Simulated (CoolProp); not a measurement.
A single-stage vapour-compression cycle with R1234ze(E): evaporating at 214.15 K (dew point), condensing at 253.15 K (bubble point), superheat 10 K, subcooling 8 K, compressor efficiency 0.9, no pressure losses. Each further row changes one setting.

Values from CoolProp's reference Helmholtz-energy equation of state, Thol 2016.

| case | cooling COP | pressure ratio | discharge temperature (K) | refrigerating effect (kJ/kg) | volumetric capacity (kJ/m³) |
|---|---|---|---|---|---|
| as stated | 4.49 | 8.12 | 278.1 | 186 | 137 |
| evaporating temperature 219.15 K | 5.38 | 5.90 | 275.2 | 190 | 188 |
| condensing temperature 248.15 K | 5.25 | 6.49 | 272.0 | 192 | 141 |
| subcooling 13 K | 4.65 | 8.12 | 278.1 | 192 | 141 |
| superheat 20 K | 4.48 | 8.12 | 289.0 | 194 | 136 |
| compressor efficiency 0.8 | 3.99 | 8.12 | 284.1 | 186 | 137 |
